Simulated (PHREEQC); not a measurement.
PHREEQC input (Pitzer model, pitzer.dat):

```
SOLUTION 1
  temp 25
  units mmol/kgw
  pH 7 charge
  Na 29
  Si 1.2
END
```

Output (species under 1e-12 mol/kgw left out):

```
Initial solution 1.

-----------------------------Solution composition------------------------------

	Elements           Molality       Moles

	Na                2.900e-02   2.900e-02
	Si                1.200e-03   1.200e-03

----------------------------Description of solution----------------------------

                                       pH  =  12.365      Charge balance
                                       pe  =   4.000
    Specific Conductance (µS/cm,  25°C)  = 6169
                        Density (g/cm³)  =   0.99841
                               Volume (L)  =   1.00285
                        Activity of water  =   0.999
                 Ionic strength (mol/kgw)  =   2.926e-02
                       Mass of water (kg)  =   1.000e+00
                 Total alkalinity (eq/kg)  =   2.900e-02
                       Temperature (°C)  =  25.00
                  Electrical balance (eq)  =   2.774e-10
 Percent error, 100*(Cat-|An|)/(Cat+|An|)  =   0.00
                               Iterations  =  15
                         Gamma iterations  =   3
                      Osmotic coefficient  =   0.95095
                         Density of water  =   0.99704
                                  Total H  = 1.110433e+02
                                  Total O  = 5.553856e+01

----------------------------Distribution of species----------------------------

                                                    MacInnes  MacInnes
                                MacInnes       Log       Log       Log    mole V
   Species          Molality    Activity  Molality  Activity     Gamma  cm³/mol

   OH-             2.754e-02   2.341e-02    -1.560    -1.631    -0.071     -3.95
   H2O             5.551e+01   9.990e-01     1.744    -0.000     0.000     18.07
Na            2.900e-02
   Na+             2.900e-02   2.469e-02    -1.538    -1.607    -0.070     -1.28
Si            1.200e-03
   H3SiO4-         9.361e-04   7.823e-04    -3.029    -3.107    -0.078     28.11
   H2SiO4-2        2.616e-04   1.232e-04    -3.582    -3.909    -0.327     (0)
   H4SiO4          2.285e-06   2.292e-06    -5.641    -5.640     0.001     52.08

------------------------------Saturation indices-------------------------------

  Phase               SI** log IAP   log K(298 K,   1 atm)

  Chalcedony       -2.09     -5.64   -3.55  SiO2
  H2O(g)           -1.50     -0.00    1.50  H2O
  Quartz           -1.66     -5.64   -3.98  SiO2
  SiO2(a)          -2.98     -5.64   -2.66  SiO2

**For a gas, SI = log10(fugacity). Fugacity = pressure * phi / 1 atm.
  For ideal gases, phi = 1.
```

No solid was allowed to form. Species that the database lacks are ignored. Rows of some solids may be left out of the saturation table. The pe isn't typed and stays at its default of 4, so the indices of metals, sulfur and redox gases mean little. The printed conductance leaves out ions that have no diffusion coefficient in the database.
